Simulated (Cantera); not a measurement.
A perfectly stirred reactor is fed with 6.62 % C2H6, 13.9 % O2, 79.5 % N2, at 1.01 bar; it is adiabatic with a 675 K inlet, and is followed from long to short residence time, starting on the burning branch (τ in s: 0.12, 0.048, 0.018, 0.0069, 0.0026, 0.001, 0.00038, 0.00015, 5.5e-05, 2.1e-05).

Detailed kinetics in Cantera: GRI-Mech 3.0 (53 species, 325 reactions).

x: mole fraction; the columns are a selection and need not sum to one.

| τ (s) | T (K) | x C2H6 | x O2 | x CO2 | x C2H4 | x CH2CO | x CH2 |
|---|---|---|---|---|---|---|---|
| 0.12 | 1826 | 7.46e-6 | 0.000350 | 0.0323 | 3.97e-5 | 1.59e-5 | 9.38e-7 |
| 0.048 | 1824 | 1.56e-5 | 0.000642 | 0.0324 | 7.24e-5 | 2.65e-5 | 1.89e-6 |
| 0.018 | 1817 | 3.32e-5 | 0.00119 | 0.0321 | 0.000134 | 4.12e-5 | 3.88e-6 |
| 0.0069 | 1804 | 7.03e-5 | 0.00221 | 0.0310 | 0.000247 | 6.05e-5 | 7.46e-6 |
| 0.0026 | 1776 | 0.000165 | 0.00446 | 0.0286 | 0.000505 | 9.63e-5 | 1.30e-5 |
| 0.0010 | 1696 | [?] | [?] | [?] | [?] | [?] | [?] |
| 0.00038 | 675 | 0.0662 | 0.139 | <1e-12 | <1e-12 | <1e-12 | <1e-12 |
| 0.00015 | 675 | 0.0662 | 0.139 | <1e-12 | <1e-12 | <1e-12 | <1e-12 |
| 5.5e-5 | 675 | 0.0662 | 0.139 | <1e-12 | <1e-12 | <1e-12 | <1e-12 |
| 2.1e-5 | 675 | 0.0662 | 0.139 | <1e-12 | <1e-12 | <1e-12 | <1e-12 |

Some entries are withheld; supply them.


- 0.0010, x C2H6: 0.000572
- 0.0010, x O2: 0.0117
- 0.0010, x CO2: 0.0228
- 0.0010, x C2H4: 0.00149
- 0.0010, x CH2CO: 0.000245
- 0.0010, x CH2: 1.61e-5
